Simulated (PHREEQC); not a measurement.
PHREEQC input (Pitzer model, pitzer.dat):

```
SOLUTION 1
  temp 25
  units mol/kgw
  pH 7 charge
  Br 0.1622
  Mg 0.08
  Cl 0.0017
  Na 0.0022
  C(4) 1 CO2(g) -3.4
END
```

Output:

```
Initial solution 1.

-----------------------------Solution composition------------------------------

	Elements           Molality       Moles

	Br                1.622e-01   1.622e-01
	C(4)              1.316e-05   1.316e-05  Equilibrium with CO2(g)
	Cl                1.700e-03   1.700e-03
	Mg                8.000e-02   8.000e-02
	Na                2.200e-03   2.200e-03

----------------------------Description of solution----------------------------

                                       pH  =   2.869      Charge balance
                                       pe  =   4.000
    Specific Conductance (µS/cm,  25°C)  = 15187
                        Density (g/cm³)  =   1.00957
                               Volume (L)  =   1.00539
                        Activity of water  =   0.996
                 Ionic strength (mol/kgw)  =   2.439e-01
                       Mass of water (kg)  =   1.000e+00
                 Total alkalinity (eq/kg)  =  -1.700e-03
                       Total CO2 (mol/kg)  =   1.316e-05
                       Temperature (°C)  =  25.00
                  Electrical balance (eq)  =  -1.610e-12
 Percent error, 100*(Cat-|An|)/(Cat+|An|)  =  -0.00
                               Iterations  =  21
                         Gamma iterations  =   3
                      Osmotic coefficient  =   0.87700
                         Density of water  =   0.99704
                                  Total H  = 1.110141e+02
                                  Total O  = 5.550624e+01

----------------------------Distribution of species----------------------------

                                                    MacInnes  MacInnes
                                MacInnes       Log       Log       Log    mole V
   Species          Molality    Activity  Molality  Activity     Gamma  cm³/mol

   H+              1.700e-03   1.352e-03    -2.770    -2.869    -0.100      0.00
   OH-             1.323e-11   7.459e-12   -10.878   -11.127    -0.249     -3.41
   H2O             5.551e+01   9.961e-01     1.744    -0.002     0.000     18.07
Br            1.622e-01
   Br-             1.622e-01   1.164e-01    -0.790    -0.934    -0.144     25.07
C(4)          1.316e-05
   CO2             1.315e-05   1.355e-05    -4.881    -4.868     0.013     34.43
   HCO3-           7.106e-09   4.548e-09    -8.148    -8.342    -0.194     25.58
   MgCO3           3.515e-15   3.515e-15   -14.454   -14.454     0.000    -17.09
   CO3-2           1.225e-15   1.541e-16   -14.912   -15.812    -0.901     -1.87
Cl            1.700e-03
   Cl-             1.700e-03   1.193e-03    -2.770    -2.923    -0.154     18.50
Mg            8.000e-02
   Mg+2            8.000e-02   2.692e-02    -1.097    -1.570    -0.473    -20.85
   MgOH+           4.456e-11   3.080e-11   -10.351   -10.511    -0.160     (0)
   MgCO3           3.515e-15   3.515e-15   -14.454   -14.454     0.000    -17.09
Na            2.200e-03
   Na+             2.200e-03   1.663e-03    -2.658    -2.779    -0.122     -0.88

------------------------------Saturation indices-------------------------------

  Phase               SI** log IAP   log K(298 K,   1 atm)

  Bischofite      -12.02     -7.43    4.59  MgCl2:6H2O
  Brucite         -12.94    -23.82  -10.88  Mg(OH)2
  CO2(g)           -3.40     -4.87   -1.47  CO2	 Pressure   0.0 atm, phi 1.000
  H2O(g)           -1.50     -0.00    1.50  H2O
  Halite           -7.28     -5.70    1.58  NaCl
  Magnesite        -9.55    -17.38   -7.83  MgCO3
  MgCl2_2H2O      -21.98     -7.42   14.56  MgCl2:2H2O
  MgCl2_4H2O      -14.40     -7.42    6.98  MgCl2:4H2O
  Nahcolite       -10.72    -21.46  -10.74  NaHCO3
  Natron          -20.56    -21.39   -0.82  Na2CO3:10H2O
  Trona           -31.45    -42.83  -11.38  Na3H(CO3)2:2H2O

**For a gas, SI = log10(fugacity). Fugacity = pressure * phi / 1 atm.
  For ideal gases, phi = 1.
```

No solid was allowed to form. Rows of some solids may be left out of the saturation table. The pe isn't typed and stays at its default of 4, so the indices of metals, sulfur and redox gases mean little.
